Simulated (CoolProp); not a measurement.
A single-stage vapour-compression cycle with the fluid: evaporating at 302.15 K (dew point), condensing at 333.15 K (bubble point), superheat 2 K, subcooling 5 K, compressor efficiency 0.9, no pressure losses. The same conditions are run with several fluids, on thermodynamics alone (safety and materials aside).

Computed with CoolProp (reference Helmholtz-energy equation of state of each fluid (chloromethane (R40): Thol 2014; R1234yf: Lemmon 2022; cyclohexane: Zhou 2014; R115: Lemmon 2016; isobutane: Bücker 2006; n-perfluoropentane: Gao 2022)).

```tsv
fluid	cooling COP	pressure ratio	discharge temperature (K)	refrigerating effect (kJ/kg)	volumetric capacity (kJ/m³)
chloromethane (R40)	7.86	2.20	361.3	?	4770
R1234yf	?	?	334.7	?	4440
cyclohexane	8.24	3.34	335.5	342	179
R115	6.46	2.06	334.1	62.5	4860
isobutane	?	2.21	333.2	262	?
n-perfluoropentane	?	2.76	333.2	64.2	775
```

Complete the blanks.


- chloromethane (R40), refrigerating effect (kJ/kg): 327
- R1234yf, cooling COP: 7.08
- R1234yf, pressure ratio: 2.15
- R1234yf, refrigerating effect (kJ/kg): 106
- isobutane, cooling COP: 7.67
- isobutane, volumetric capacity (kJ/m³): 2640
- n-perfluoropentane, cooling COP: 7.28

The compression ends wet for: isobutane; n-perfluoropentane.
